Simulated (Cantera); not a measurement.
A Cantera script and its output.

```python
import numpy as np
import cantera as ct

gas = ct.Solution("gri30.yaml")


def delay(T, t_max=10):
    gas.TPX = T, 1000000, {'CH3OH': 1, 'O2': 3, 'N2': 10.8}
    reactor = ct.IdealGasReactor(gas, clone=False)
    net = ct.ReactorNet([reactor])
    net.rtol, net.atol = 1e-8, 1e-16
    while net.time < t_max:
        t_old, T_old = net.time, reactor.T
        net.step()
        if reactor.T > T + 400:  # ignition: a rise of 400 K
            return t_old + (T + 400 - T_old) / (reactor.T - T_old) * (net.time - t_old)
    return np.nan


taus = []
for T in [1473, 1548, 1623, 1698, 1773]:
    taus.append(delay(T))
    print(f"T0 = {T:6g} K   tau = {taus[-1]:.4e} s")

# d ln(tau) / d ln(k), from doubling and halving each rate constant
T, sens = 1698, []
for i in range(gas.n_reactions):
    gas.set_multiplier(2.0, i)
    up = delay(T)
    gas.set_multiplier(0.5, i)
    down = delay(T)
    gas.set_multiplier(1.0, i)
    sens.append((np.log(up / down) / np.log(4.0), gas.reaction(i).equation))
sens.sort(key=lambda x: -abs(x[0]))
print(f"sensitivities at {T} K")
for s, eq in sens[:10]:
    print(f"{s:8.3f}  {eq}")
```

Result:

```
T0 =   1473 K   tau = 4.5415e-05 s
T0 =   1548 K   tau = 2.2457e-05 s
T0 =   1623 K   tau = 1.2111e-05 s
T0 =   1698 K   tau = 6.9875e-06 s
T0 =   1773 K   tau = 4.2505e-06 s
sensitivities at 1698 K
  -0.224  2 OH (+M) <=> H2O2 (+M)
  -0.188  CH3 + OH (+M) <=> CH3OH (+M)
  -0.186  H + O2 <=> O + OH
  -0.175  CH2(S) + H2O (+M) <=> CH3OH (+M)
  -0.173  CH2O + HO2 <=> H2O2 + HCO
  -0.169  CH3OH + OH <=> CH3O + H2O
   0.113  H2O2 + OH <=> H2O + HO2
   0.102  CH3OH + H <=> CH2OH + H2
   0.084  HO2 + OH <=> H2O + O2
  -0.060  CH2O + H (+M) <=> CH3O (+M)
```

Model: GRI-Mech 3.0 (53 species, 325 reactions), integrated in Cantera. GRI-Mech 3.0 was tuned for natural gas; its chemistry of methanol as a main component is partial and can be far from experiment.
